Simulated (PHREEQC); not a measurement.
Part of a PHREEQC output (ion-association model, wateq4f.dat) (species under 1e-09 mol/kgw left out):

```
Initial solution 1.

-----------------------------Solution composition------------------------------

	Elements           Molality       Moles

	Cl                1.200e-04   1.200e-04
	K                 1.200e-04   1.200e-04
	Mn(2)             1.100e-01   1.100e-01
	S(6)              1.115e-01   1.115e-01
	Zn                1.500e-03   1.500e-03

----------------------------Description of solution----------------------------

                                       pH  =   6.286      Charge balance
                                       pe  =   4.000
                        Activity of water  =   0.997
                 Ionic strength (mol/kgw)  =   2.401e-01
                       Mass of water (kg)  =   1.000e+00
                 Total alkalinity (eq/kg)  =   2.376e-16
                       Temperature (°C)  =  25.00
                  Electrical balance (eq)  =  -2.820e-13
 Percent error, 100*(Cat-|An|)/(Cat+|An|)  =  -0.00
                               Iterations  =   8
                                  Total H  = 1.110124e+02
                                  Total O  = 5.595222e+01

----------------------------Distribution of species----------------------------

                                               Log       Log       Log    mole V
   Species          Molality    Activity  Molality  Activity     Gamma  cm³/mol

   H+              6.548e-07   5.176e-07    -6.184    -6.286    -0.102      0.00
   OH-             2.786e-08   1.928e-08    -7.555    -7.715    -0.160     (0)
   H2O             5.551e+01   9.971e-01     1.744    -0.001     0.000     18.07
Cl            1.200e-04
   Cl-             1.119e-04   7.808e-05    -3.951    -4.107    -0.156     (0)
   MnCl+           8.062e-06   5.861e-06    -5.094    -5.232    -0.138     (0)
   ZnCl+           5.239e-08   3.691e-08    -7.281    -7.433    -0.152     (0)
K             1.200e-04
   K+              1.082e-04   7.552e-05    -3.966    -4.122    -0.156     (0)
   KSO4-           1.177e-05   8.655e-06    -4.929    -5.063    -0.134     (0)
Mn(2)         1.100e-01
   Mn+2            5.942e-02   1.843e-02    -1.226    -1.735    -0.509     (0)
   MnSO4           5.057e-02   5.344e-02    -1.296    -1.272     0.024     (0)
   MnCl+           8.062e-06   5.861e-06    -5.094    -5.232    -0.138     (0)
   MnOH+           1.255e-06   9.123e-07    -5.901    -6.040    -0.138     (0)
S(6)          1.115e-01
   SO4-2           5.969e-02   1.631e-02    -1.224    -1.788    -0.563     (0)
   MnSO4           5.057e-02   5.344e-02    -1.296    -1.272     0.024     (0)
   ZnSO4           6.355e-04   6.716e-04    -3.197    -3.173     0.024     (0)
   Zn(SO4)2-2      2.975e-04   8.903e-05    -3.527    -4.050    -0.524     (0)
   KSO4-           1.177e-05   8.655e-06    -4.929    -5.063    -0.134     (0)
   HSO4-           1.146e-06   8.208e-07    -5.941    -6.086    -0.145     (0)
Zn            1.500e-03
   ZnSO4           6.355e-04   6.716e-04    -3.197    -3.173     0.024     (0)
   Zn+2            5.665e-04   1.757e-04    -3.247    -3.755    -0.509     (0)
   Zn(SO4)2-2      2.975e-04   8.903e-05    -3.527    -4.050    -0.524     (0)
   ZnOH+           5.016e-07   3.710e-07    -6.300    -6.431    -0.131     (0)
   ZnCl+           5.239e-08   3.691e-08    -7.281    -7.433    -0.152     (0)
   Zn(OH)2         7.764e-09   8.205e-09    -8.110    -8.086     0.024     (0)

------------------------------Saturation indices-------------------------------

  Phase               SI** log IAP   log K(298 K,   1 atm)

  Bianchite        -3.79     -5.55   -1.76  ZnSO4:6H2O
  Birnessite      -12.19     31.41   43.60  MnO2
  Goslarite        -3.59     -5.55   -1.96  ZnSO4:7H2O
  H2(g)           -20.57    -23.72   -3.15  H2
  H2O(g)           -1.51     -0.00    1.51  H2O
  Hausmannite      -7.95     53.08   61.03  Mn3O4
  Manganite        -4.22     21.12   25.34  MnOOH
  MnCl2:4H2O      -12.66     -9.95    2.71  MnCl2:4H2O
  MnSO4            -6.19     -3.52    2.67  MnSO4
  Nsutite         -11.16     31.41   42.56  MnO2
  O2(g)           -42.05    -44.94   -2.89  O2
  Pyrochroite      -4.37     10.83   15.20  Mn(OH)2
  Pyrolusite       -9.97     31.41   41.38  MnO2
  Zincite(c)       -2.32      8.82   11.14  ZnO
  Zincosite        -8.55     -5.54    3.01  ZnSO4
  Zn(OH)2-a        -3.64      8.81   12.45  Zn(OH)2
  Zn(OH)2-b        -2.94      8.81   11.75  Zn(OH)2
  Zn(OH)2-c        -3.39      8.81   12.20  Zn(OH)2
  Zn(OH)2-e        -2.69      8.81   11.50  Zn(OH)2
  Zn(OH)2-g        -2.90      8.81   11.71  Zn(OH)2
  Zn2(OH)2SO4      -4.23      3.27    7.50  Zn2(OH)2SO4
  Zn2(OH)3Cl       -7.96      7.24   15.20  Zn2(OH)3Cl
  Zn3O(SO4)2      -21.29     -2.27   19.02  ZnO:2ZnSO4
  Zn4(OH)6SO4      -7.50     20.90   28.40  Zn4(OH)6SO4
  Zn5(OH)8Cl2     -15.21     23.29   38.50  Zn5(OH)8Cl2
  ZnCl2           -19.00    -11.97    7.03  ZnCl2
  ZnMetal         -37.51    -11.76   25.76  Zn
  ZnO(a)           -2.49      8.82   11.31  ZnO
  ZnSO4:H2O        -4.97     -5.54   -0.57  ZnSO4:H2O

**For a gas, SI = log10(fugacity). Fugacity = pressure * phi / 1 atm.
  For ideal gases, phi = 1.
```

### Question
What share of the S does its main species hold, and what mean charge does dissolved S carry?

### Answer
SO4-2 holds 54 % of the S; over all its species the charge per S is -1.08.

No solid was allowed to form. Rows of some solids may be left out of the saturation table. The pe isn't typed and stays at its default of 4, so the indices of metals, sulfur and redox gases mean little.
